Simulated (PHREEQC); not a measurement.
Part of a PHREEQC output (Pitzer model, pitzer.dat) (species under 1e-09 mol/kgw left out):

```
Initial solution 1.

-----------------------------Solution composition------------------------------

	Elements           Molality       Moles

	C(4)              3.700e-05   3.700e-05
	K                 3.700e-03   3.700e-03

----------------------------Description of solution----------------------------

                                       pH  =  11.526      Charge balance
                                       pe  =   4.000
    Specific Conductance (µS/cm,  25°C)  = 950
                        Density (g/cm³)  =   0.99723
                               Volume (L)  =   1.00298
                        Activity of water  =   1.000
                 Ionic strength (mol/kgw)  =   3.735e-03
                       Mass of water (kg)  =   1.000e+00
                 Total alkalinity (eq/kg)  =   3.700e-03
                       Total CO2 (mol/kg)  =   3.700e-05
                       Temperature (°C)  =  25.00
                  Electrical balance (eq)  =  -1.542e-13
 Percent error, 100*(Cat-|An|)/(Cat+|An|)  =  -0.00
                               Iterations  =  14
                         Gamma iterations  =   3
                      Osmotic coefficient  =   0.97892
                         Density of water  =   0.99704
                                  Total H  = 1.110161e+02
                                  Total O  = 5.550996e+01

----------------------------Distribution of species----------------------------

                                                    MacInnes  MacInnes
                                MacInnes       Log       Log       Log    mole V
   Species          Molality    Activity  Molality  Activity     Gamma  cm³/mol

   OH-             3.628e-03   3.400e-03    -2.440    -2.469    -0.028     -4.08
   H2O             5.551e+01   9.999e-01     1.744    -0.000     0.000     18.07
C(4)          3.700e-05
   CO3-2           3.514e-05   2.677e-05    -4.454    -4.572    -0.118     -3.64
   HCO3-           1.860e-06   1.741e-06    -5.731    -5.759    -0.029     24.78
K             3.700e-03
   K+              3.700e-03   3.464e-03    -2.432    -2.460    -0.029      9.03

------------------------------Saturation indices-------------------------------

  Phase               SI** log IAP   log K(298 K,   1 atm)

  CO2(g)           -9.48    -10.94   -1.47  CO2
  H2O(g)           -1.50     -0.00    1.50  H2O
  Kalicinite       -8.62    -18.56   -9.94  KHCO3

**For a gas, SI = log10(fugacity). Fugacity = pressure * phi / 1 atm.
  For ideal gases, phi = 1.
```

What share of the C does its main species hold, and what mean charge does dissolved C carry?

CO3-2 holds 95 % of the C; over all its species the charge per C is -1.95.

Precipitation was switched off in this run. Rows of some solids may be left out of the saturation table. The pe isn't typed and stays at its default of 4, so the indices of metals, sulfur and redox gases mean little.
